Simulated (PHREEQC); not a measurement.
A made-up water analysis in mmol/kgw, 35 °C, pH 6.31, pe -0.1:

| constituent | mmol/kgw |
|---|---|
| Na | 1.03 |
| K | 0.255 |
| Ca | 0.2 |
| Mg | 0.083 |
| Cl | 1.68 |
| S(6) | 0.029 |
| Alkalinity (meq/kgw) | 0.165 |
| Ba | 0.000596 |
| Sr | 0.0516 |

Cl is adjusted to close the charge balance.
Valence states are taken as typed.

Computed with PHREEQC (ion-association model, wateq4f.dat).

```json
[
 {"quantity": "HCO3- (mol/kgw)", "before": "0.000165", "after": "0.000165"},
 {"quantity": "CO2 (mol/kgw)", "before": "0.000156", "after": "0.000313"},
 {"quantity": "SO4-2 (mol/kgw)", "before": "2.74e-5", "after": "2.74e-5"},
 {"quantity": "CaSO4 (mol/kgw)", "before": "7.77e-7", "after": "7.77e-7"},
 {"quantity": "MgSO4 (mol/kgw)", "before": "4.44e-7", "after": "4.44e-7"},
 {"quantity": "CaHCO3+ (mol/kgw)", "before": "3.82e-7", "after": "3.83e-7"},
 {"quantity": "SI of Barite (BaSO4)", "before": "-1.15", "after": "-1.15"},
 {"quantity": "SI of Celestite (SrSO4)", "before": "-2.37", "after": "-2.37"}
]
```

Problem. Which change was made?
A. temperature from 35 to 75 °C at the same typed pH
B. Ca from 0.2 to 0.4 mmol/kgw
C. pH from 6.31 to 6.01 at the same alkalinity
D. all concentrations times 2 at the same typed pH

Solution. C, pH from 6.31 to 6.01 at the same alkalinity

No solid was allowed to form.
